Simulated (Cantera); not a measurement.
Cantera with NASA thermochemical tables; ideal gases at 1 bar, condensed phases pure. Values are per mole of reaction as written; species without (g) are pure solids or liquids, kept so even where they would boil at 1 bar.

3 Fe3O4 = 4 Fe2O3 + Fe

| T (K) | ΔH° (kJ) | ΔS° (J/K) | ΔG° (kJ) | log10 K | condensed phases |
|---|---|---|---|---|---|
| 300 | ? | ? | ? | ? | Fe3O4(s), Fe2O3(s), Fe(α) |
| 723 | ? | ? | ? | ? | Fe3O4(s), Fe2O3(s), Fe(α) |
| 923 | 40.5 | -89.9 | 123.5 | -6.99 | Fe3O4(s), Fe2O3(s), Fe(α) |
| 1123 | 50.3 | -80.3 | 140.5 | -6.53 | Fe3O4(s), Fe2O3(s), Fe(α) |
| 1323 | ? | ? | ? | ? | Fe3O4(s), Fe2O3(s), Fe(γ) |
| 1523 | 52.9 | -78.1 | 171.9 | -5.89 | Fe3O4(s), Fe2O3(s), Fe(γ) |

### Question
What belongs in the gaps?

### Answer

- 300, ΔH° (kJ): 58.5
- 300, ΔS° (J/K): -61.4
- 300, ΔG° (kJ): 77.0
- 300, log10 K: -13.40
- 723, ΔH° (kJ): 43.7
- 723, ΔS° (J/K): -85.5
- 723, ΔG° (kJ): 105.5
- 723, log10 K: -7.62
- 1323, ΔH° (kJ): 52.7
- 1323, ΔS° (J/K): -78.3
- 1323, ΔG° (kJ): 156.2
- 1323, log10 K: -6.17
